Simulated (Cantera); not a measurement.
Source: NASA polynomial tables (part measured, part estimated), evaluated in Cantera. Values are per mole of reaction as written; species without (g) are pure solids or liquids, kept so even where they would boil at 1 bar.

2 N2O(g) + 3 ZrO2(g) ⇌ 4 NO2(g) + 3 Zr, with ΔH° = 832.2 kJ and ΔS° = -183.9 J/K at 300 K.

Question: How far is the shortcut ΔG° ≈ ΔH°(300 K) − T·ΔS°(300 K) from the full temperature-dependent value at 1598, 1798, 1998, 2198, 2398 K?

Answer: 
```json
[
 {"T (K)": "1598", "shortcut (kJ)": "1126.0", "full (kJ)": "1104.8", "difference (kJ)": "21.3", "difference in log10 K": "-0.70", "condensed phases": "Zr(β)"},
 {"T (K)": "1798", "shortcut (kJ)": "1162.8", "full (kJ)": "1134.1", "difference (kJ)": "28.7", "difference in log10 K": "-0.84", "condensed phases": "Zr(β)"},
 {"T (K)": "1998", "shortcut (kJ)": "1199.6", "full (kJ)": "1162.7", "difference (kJ)": "36.9", "difference in log10 K": "-0.97", "condensed phases": "Zr(β)"},
 {"T (K)": "2198", "shortcut (kJ)": "1236.4", "full (kJ)": "1188.2", "difference (kJ)": "48.1", "difference in log10 K": "-1.14", "condensed phases": "Zr(l)"},
 {"T (K)": "2398", "shortcut (kJ)": "1273.2", "full (kJ)": "1209.0", "difference (kJ)": "64.2", "difference in log10 K": "-1.40", "condensed phases": "Zr(l)"}
]
```
The shortcut ignores heat capacities and the phase changes listed.
